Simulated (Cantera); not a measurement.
Mixture: C₂H₄ : O₂ : N₂ = 1 : 5.17 : 19.4 (molar parts), equivalence ratio 0.58, at 0.810 bar, adiabatic and at constant pressure. Ignition delay is the time to a rise of 400 K.

Cantera simulation using GRI-Mech 3.0 (53 species, 325 reactions); the numbers are that mechanism's predictions, not measurements. GRI-Mech 3.0 was tuned for natural gas; its chemistry of ethylene as a main component is partial and can be far from experiment.

What does this change do: C2H4 1 to 1.7 parts?


```
quantity                                               before       after
--------------------------------------------------  ---------  ----------
delay at 1148 K                                       1.05 ms     1.49 ms
delay at 1198 K                                      0.383 ms    0.432 ms
delay at 1248 K                                      0.212 ms    0.202 ms
delay at 1298 K                                      0.140 ms    0.124 ms
delay at 1348 K                                      0.100 ms     85.7 µs
delay at 1398 K                                       76.3 µs     63.7 µs
apparent activation energy between 1298 and 1398 K  91 kJ/mol  100 kJ/mol
```

What does this change do: constant volume in place of constant pressure?


| quantity | before | after |
|---|---|---|
| delay at 1148 K | 1.05 ms | 1.02 ms |
| delay at 1198 K | 0.383 ms | 0.366 ms |
| delay at 1248 K | 0.212 ms | 0.201 ms |
| delay at 1298 K | 0.140 ms | 0.132 ms |
| delay at 1348 K | 0.100 ms | 94.3 µs |
| delay at 1398 K | 76.3 µs | 71.4 µs |
| apparent activation energy between 1298 and 1398 K | 91 kJ/mol | 92 kJ/mol |
